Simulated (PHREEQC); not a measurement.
PHREEQC input (ion-association model, phreeqc.dat):

```
SOLUTION 1
  temp 65
  units mol/kgw
  pH 7 charge
  Cl 0.3
  Zn 0.15
END
```

Output (species under 1e-10 mol/kgw left out):

```
Initial solution 1.

-----------------------------Solution composition------------------------------

	Elements           Molality       Moles

	Cl                3.000e-01   3.000e-01
	Zn                1.500e-01   1.500e-01

----------------------------Description of solution----------------------------

                                       pH  =   4.697      Charge balance
                                       pe  =   4.000
    Specific Conductance (µS/cm,  65°C)  = 36123
                        Density (g/cm³)  =   0.99774
                               Volume (L)  =   1.02275
                        Activity of water  =   0.994
                 Ionic strength (mol/kgw)  =   3.125e-01
                       Mass of water (kg)  =   1.000e+00
                 Total alkalinity (eq/kg)  =   4.291e-15
                       Temperature (°C)  =  65.00
                  Electrical balance (eq)  =   4.690e-15
 Percent error, 100*(Cat-|An|)/(Cat+|An|)  =   0.00
                               Iterations  =  11
                                  Total H  = 1.110125e+02
                                  Total O  = 5.550624e+01

----------------------------Distribution of species----------------------------

                                               Log       Log       Log    mole V
   Species          Molality    Activity  Molality  Activity     Gamma  cm³/mol

   H+              2.616e-05   2.009e-05    -4.582    -4.697    -0.115      0.00
   OH-             9.547e-09   6.217e-09    -8.020    -8.206    -0.186     -3.01
   H2O             5.551e+01   9.937e-01     1.744    -0.003     0.000     18.37
Cl            3.000e-01
   Cl-             2.233e-01   1.482e-01    -0.651    -0.829    -0.178     18.61
   ZnCl+           5.581e-02   3.719e-02    -1.253    -1.430    -0.176      9.66
   ZnCl2           6.186e-03   6.647e-03    -2.209    -2.177     0.031     52.30
   ZnCl3-          2.049e-03   1.365e-03    -2.688    -2.865    -0.176     17.08
   ZnCl4-2         5.812e-04   1.341e-04    -3.236    -3.873    -0.637    151.70
   ZnOHCl          4.447e-06   4.779e-06    -5.352    -5.321     0.031     (0)
Zn            1.500e-01
   Zn+2            8.535e-02   1.969e-02    -1.069    -1.706    -0.637    -26.18
   ZnCl+           5.581e-02   3.719e-02    -1.253    -1.430    -0.176      9.66
   ZnCl2           6.186e-03   6.647e-03    -2.209    -2.177     0.031     52.30
   ZnCl3-          2.049e-03   1.365e-03    -2.688    -2.865    -0.176     17.08
   ZnCl4-2         5.812e-04   1.341e-04    -3.236    -3.873    -0.637    151.70
   ZnOH+           2.171e-05   1.550e-05    -4.663    -4.810    -0.146     (0)
   ZnOHCl          4.447e-06   4.779e-06    -5.352    -5.321     0.031     (0)
   Zn(OH)2         5.645e-10   6.066e-10    -9.248    -9.217     0.031     (0)

------------------------------Saturation indices-------------------------------

  Phase               SI** log IAP   log K(338 K,   1 atm)

  H2(g)           -17.56    -20.70   -3.14  H2
  H2O(g)           -0.61     -0.00    0.61  H2O
  O2(g)           -36.53    -39.61   -3.08  O2
  Zn(OH)2(e)       -3.82      7.68   11.50  Zn(OH)2

**For a gas, SI = log10(fugacity). Fugacity = pressure * phi / 1 atm.
  For ideal gases, phi = 1.
```

Precipitation was switched off in this run. Away from 25 °C the constants follow the database's enthalpies or fits; those with neither stay at their 25 °C values. Rows of some solids may be left out of the saturation table. The pe isn't typed and stays at its default of 4, so the indices of metals, sulfur and redox gases mean little. The printed conductance leaves out ions that have no diffusion coefficient in the database. Solids whose constants lack an enthalpy keep their 25 °C log K in the table.
